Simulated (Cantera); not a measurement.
**Dilute partial oxidation**

An isothermal, constant-pressure homogeneous reactor starts with C₂H₆ : O₂ : N₂ = 0.0048 : 0.033 : 1 (molar parts), at 1275 K and 825 Torr.

Cantera simulation using GRI-Mech 3.0 (53 species, 325 reactions); the numbers are that mechanism's predictions, not measurements.

```csv
t (s),x C₂H₆,x O₂,x NO,x H₂O₂,x H,x N₂O
3.00e-6,0.00463,0.0318,<1e-12,<1e-12,2.28e-10,<1e-12
9.53e-6,0.00462,0.0318,<1e-12,<1e-12,1.39e-9,<1e-12
3.02e-5,0.00462,0.0318,<1e-12,<1e-12,1.37e-8,<1e-12
9.60e-5,0.00462,0.0318,<1e-12,2.33e-10,1.82e-7,1.38e-12
0.000305,0.00437,0.0317,<1e-12,1.60e-6,6.36e-6,1.69e-10
0.000968,0.000123,0.0253,7.12e-9,2.96e-6,0.000122,6.00e-9
0.00307,<1e-12,0.0166,5.34e-7,2.54e-7,7.26e-5,3.40e-7
0.00976,<1e-12,0.0157,5.76e-7,7.83e-8,4.87e-6,5.04e-7
0.0310,<1e-12,0.0156,5.81e-7,1.44e-8,2.17e-7,5.80e-7
0.0984,<1e-12,0.0156,5.86e-7,2.15e-9,8.84e-9,5.68e-7
0.312,<1e-12,0.0156,5.91e-7,3.78e-10,5.35e-10,4.44e-7
0.992,<1e-12,0.0156,5.92e-7,1.26e-10,9.96e-11,1.91e-7
3.15,<1e-12,0.0156,5.92e-7,8.45e-11,5.68e-11,1.93e-8
10.0,<1e-12,0.0156,5.92e-7,8.17e-11,5.42e-11,7.89e-9
```
x: mole fraction; the columns are a selection and need not sum to one.

Equilibrium at this temperature and pressure: C₂H₆ <1e-12, O₂ 0.0155, NO 0.000101, H₂O₂ 8.16e-11, H 5.43e-11, N₂O 7.87e-9 (gas phase only).
